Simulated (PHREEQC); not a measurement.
NaOH is added in steps, without added water, to 1 kg of water holding 27 mmol/kgw HF, 0.32 mmol/kgw NH4HF2, 0.0021 mmol/kgw H4SiO4 and 48 mmol/kgw H2SO4, at 25 °C. Oxygen is held at 0.21 atm. CO2 from the air is kept out. Solids allowed: SiO2(a), Mirabilite. Others were left out.

Base run: PHREEQC, ion-association model, wateq4f.dat. Each further column changes one thing. The table gives pH.

| NaOH added (mol) | base | temperature from 25 to 45 °C | diluted 10-fold with water | H2SO4 from 0.048 to 0.0048 mol/kgw | no solid may form |
|---|---|---|---|---|---|
| 0 | 1.29 | 1.31 | 2.13 | 2.06 | 1.29 |
| 0.01083 | 1.36 | 1.39 | 3.41 | 2.53 | 1.36 |
| 0.02708 | 1.48 | 1.52 | 12.09 | 3.42 | 1.48 |
| 0.03792 | 1.57 | 1.63 | 12.32 | 10.75 | 1.57 |
| 0.05417 | 1.74 | 1.82 | 12.53 | 12.13 | 1.74 |
| 0.065 | 1.89 | 1.98 | 12.62 | 12.34 | 1.89 |
| 0.07583 | 2.07 | 2.17 | 12.69 | 12.48 | 2.07 |
| 0.09208 | 2.48 | 2.60 | 12.79 | 12.62 | 2.48 |
| 0.1029 | 2.87 | 3.01 | 12.84 | 12.70 | 2.87 |
| 0.1192 | 3.85 | 4.01 | 12.90 | 12.79 | 3.85 |
| 0.13 | 11.66 | 11.07 | 12.94 | 12.84 | 11.66 |

wateq4f.dat counts part of the HF as a dimer, H2F2, which phreeqc.dat doesn't know; its constant is uncertain. SiF6-2 is the database's only silicon fluoride. Away from 25 °C the constants follow the database's enthalpies or fits; those with neither stay at their 25 °C values.
